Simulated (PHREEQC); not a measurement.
Part of a PHREEQC output (ion-association model, phreeqc.dat) (species under 1e-09 mol/kgw left out):

```
Initial solution 1.

-----------------------------Solution composition------------------------------

	Elements           Molality       Moles

	C(4)              3.923e-02   3.923e-02
	K                 1.740e-01   1.740e-01
	S(6)              4.800e-02   4.800e-02

----------------------------Description of solution----------------------------

                                       pH  =  11.224      Charge balance
                                       pe  =   4.000
    Specific Conductance (µS/cm,  20°C)  = 14901
                        Density (g/cm³)  =   1.00961
                               Volume (L)  =   1.00415
                        Activity of water  =   0.996
                 Ionic strength (mol/kgw)  =   2.383e-01
                       Mass of water (kg)  =   1.000e+00
                 Total alkalinity (eq/kg)  =   7.800e-02
                       Total CO2 (mol/kg)  =   3.923e-02
                       Temperature (°C)  =  20.00
                  Electrical balance (eq)  =   2.082e-16
 Percent error, 100*(Cat-|An|)/(Cat+|An|)  =   0.00
                               Iterations  =   9
                                  Total H  = 1.110162e+02
                                  Total O  = 5.581755e+01

----------------------------Distribution of species----------------------------

                                               Log       Log       Log    mole V
   Species          Molality    Activity  Molality  Activity     Gamma  cm³/mol

   OH-             1.646e-03   1.143e-03    -2.784    -2.942    -0.158     -3.66
   H2O             5.551e+01   9.957e-01     1.744    -0.002     0.000     18.05
C(4)          3.923e-02
   CO3-2           3.712e-02   1.096e-02    -1.430    -1.960    -0.530     -3.91
   HCO3-           2.105e-03   1.552e-03    -2.677    -2.809    -0.132     25.27
   CO2             2.120e-08   2.239e-08    -7.674    -7.650     0.024     34.19
K             1.740e-01
   K+              1.636e-01   1.146e-01    -0.786    -0.941    -0.155      9.20
   KSO4-           1.039e-02   7.661e-03    -1.983    -2.116    -0.132     34.37
S(6)          4.800e-02
   SO4-2           3.761e-02   1.040e-02    -1.425    -1.983    -0.558     15.44
   KSO4-           1.039e-02   7.661e-03    -1.983    -2.116    -0.132     34.37

------------------------------Saturation indices-------------------------------

  Phase               SI** log IAP   log K(293 K,   1 atm)

  CO2(g)           -6.24     -7.65   -1.41  CO2
  H2(g)           -30.49    -33.58   -3.09  H2
  H2O(g)           -1.64     -0.00    1.63  H2O
  O2(g)           -24.02    -26.87   -2.85  O2

**For a gas, SI = log10(fugacity). Fugacity = pressure * phi / 1 atm.
  For ideal gases, phi = 1.
```

Question: What share of the S does its main species hold, and what mean charge does dissolved S carry?

Answer: SO4-2 holds 78 % of the S; over all its species the charge per S is -1.78.

This is a speciation only: nothing precipitates in the calculation. Species that the database lacks are ignored. Rows of some solids may be left out of the saturation table. The pe isn't typed and stays at its default of 4, so the indices of metals, sulfur and redox gases mean little.
